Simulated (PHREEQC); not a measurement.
A solution holds 0.24 mmol/kgw H3AsO3, 0.28 mmol/kgw H3PO4 and 20 mmol/kgw CaCl2, at 7.5 °C. Closed to the air; pH follows from the charge balance.

Model: ion-association model, wateq4f.dat, run in PHREEQC.

```yaml
pH: 3.63
ionic_strength: 0.0602 mol/kgw
total_alkalinity: -0.280 meq/kg
```

| species | molality | activity | log γ |
|---|---|---|---|
| Cl- | 0.0400 | 0.0322 | -0.094 |
| Ca+2 | 0.0200 | 0.00917 | -0.338 |
| H+ | 0.000275 | 0.000234 | -0.071 |
| H3AsO3 | 0.000240 | 0.000243 | 0.006 |
| H2PO4- | 0.000236 | 0.000194 | -0.085 |
| CaH2PO4+ | 3.87e-5 | 3.18e-5 | -0.085 |
| H3PO4 | 5.27e-6 | 5.34e-6 | 0.006 |
| CaHPO4 | 1.63e-7 | 1.65e-7 | 0.006 |
| HPO4-2 | 1.03e-7 | 4.64e-8 | -0.348 |
| H4AsO3+ | 3.46e-8 | 2.82e-8 | -0.089 |

Precipitation was switched off in this run. Species that the database lacks are ignored. H3PO4, which wateq4f.dat lacks, is added to it with the constant of phreeqc.dat. Away from 25 °C the constants follow the database's enthalpies or fits; those with neither stay at their 25 °C values.
